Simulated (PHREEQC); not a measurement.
Acid mine or pickling water (model solution)

Model water analysis in mg/kgw, 25 °C, pH 3.6, pe 10.8: Na 2370; K 84.6; Ca 243; Mg 12.9; Cl 1300; S(6) as SO4 4230; Sr 1.71.

Cl is adjusted to close the charge balance.
Valence states are taken as typed.

Model: ion-association model, phreeqc.dat, run in PHREEQC.

Each row changes one thing in this solution. This is a speciation only: nothing precipitates in the calculation.

```
case                         ionic strength (mol/kgw)  SO4-2 (mol/kgw)  Ca+2 (mol/kgw)  K+ (mol/kgw)  HSO4- (mol/kgw)  Mg+2 (mol/kgw)  SI of Gypsum (CaSO4:2H2O)  SI of Celestite (SrSO4)
---------------------------  ------------------------  ---------------  --------------  ------------  ---------------  --------------  -------------------------  -----------------------
as made                                         0.146           0.0352         0.00358       0.00201         0.000369        0.000270                      -0.26                    -0.69
K from 84.6 to 254 mg/kgw                       0.151           0.0350         0.00361             ?         0.000364        0.000273                      -0.27                        ?
Sr from 1.71 to 3.42 mg/kgw                     0.147           0.0351         0.00358       0.00201         0.000369        0.000270                      -0.26                        ?
```

What belongs in the gaps?


- K from 84.6 to 254 mg/kgw, K+ (mol/kgw): 0.00603
- K from 84.6 to 254 mg/kgw, SI of Celestite (SrSO4): -0.70
- Sr from 1.71 to 3.42 mg/kgw, SI of Celestite (SrSO4): -0.39
